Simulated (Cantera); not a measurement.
A Cantera script and its output.

```python
import numpy as np
import cantera as ct

gas = ct.Solution("gri30.yaml")
gas.TPX = 525, 1000000, {'C2H6': 1, 'O2': 2.92, 'N2': 9.04}
flame = ct.FreeFlame(gas, width=0.008)
flame.set_refine_criteria(ratio=3, slope=0.08, curve=0.16)
flame.transport_model = "mixture-averaged"
flame.solve(loglevel=0, auto=True)
z, T = flame.grid, flame.T
thick = (T[-1] - T[0]) / np.gradient(T, z).max()
show = ['C2H6', 'O2', 'H2O', 'CH2', 'CH3', 'CH4']
print(f"laminar burning velocity  {flame.velocity[0] * 100:.3f} cm/s")
print(f"burnt temperature         {T[-1]:.1f} K")
print(f"thermal thickness         {thick * 1e3:.4f} mm")
print(f"grid points               {len(z)}")
z0 = z[flame.heat_release_rate.argmax()]
print(f"{'z/mm':>9s}{'T/K':>9s}{'u/(m/s)':>9s}" + "".join(f"{s:>11s}" for s in show))
rows = []
for k in (-3, -2, -1.5, -1, -0.5, -0.25, 0, 0.25, 0.5, 1, 2, 4, 8):
    zz = z0 + k * thick
    rows.append([k * thick, np.interp(zz, z, T), np.interp(zz, z, flame.velocity),
                 *(np.interp(zz, z, flame.X[gas.species_index(s)]) for s in show)])
    print(f"{rows[-1][0] * 1e3:9.3f}{rows[-1][1]:9.1f}{rows[-1][2]:9.3f}" + "".join(f"{x:11.3e}" for x in rows[-1][3:]))
```

It prints:

```
laminar burning velocity  83.117 cm/s
burnt temperature         2534.1 K
thermal thickness         0.0374 mm
grid points               158
     z/mm      T/K  u/(m/s)       C2H6         O2        H2O        CH2        CH3        CH4
   -0.112    525.3    0.833  7.703e-02  2.249e-01  7.681e-05  4.689e-24  1.342e-11  1.691e-06
   -0.075    527.9    0.840  7.677e-02  2.239e-01  6.310e-04  3.385e-21  1.513e-10  1.566e-05
   -0.056    539.9    0.862  7.628e-02  2.220e-01  2.718e-03  1.462e-18  1.305e-09  7.504e-05
   -0.037    625.9    1.012  7.343e-02  2.122e-01  1.463e-02  1.055e-14  7.792e-08  4.709e-04
   -0.019   1112.3    1.862  4.959e-02  1.602e-01  6.738e-02  2.466e-08  1.272e-04  2.713e-03
   -0.009   1587.0    2.731  1.897e-02  1.065e-01  1.133e-01  6.390e-06  1.786e-03  4.787e-03
    0.000   2019.5    3.545  1.019e-03  5.287e-02  1.533e-01  9.318e-05  2.472e-03  3.450e-03
    0.009   2236.7    3.931  3.990e-06  2.271e-02  1.720e-01  7.040e-05  5.905e-04  6.665e-04
    0.019   2318.6    4.058  1.340e-08  1.092e-02  1.777e-01  1.250e-05  7.946e-05  7.165e-05
    0.037   2389.8    4.156  2.009e-12  4.663e-03  1.802e-01  1.719e-07  1.114e-06  8.721e-07
    0.075   2454.5    4.250  6.393e-18  2.269e-03  1.833e-01  1.637e-10  1.166e-09  8.780e-10
    0.150   2501.3    4.320  9.721e-22  1.064e-03  1.867e-01  2.107e-13  1.441e-12  9.382e-13
    0.299   2526.1    4.357  2.137e-24  5.079e-04  1.888e-01  1.433e-13  1.179e-12  9.344e-13
```

Computed with Cantera and GRI-Mech 3.0 (53 species, 325 reactions). Burning velocities carry a grid error of a few per cent, more on coarse grids.
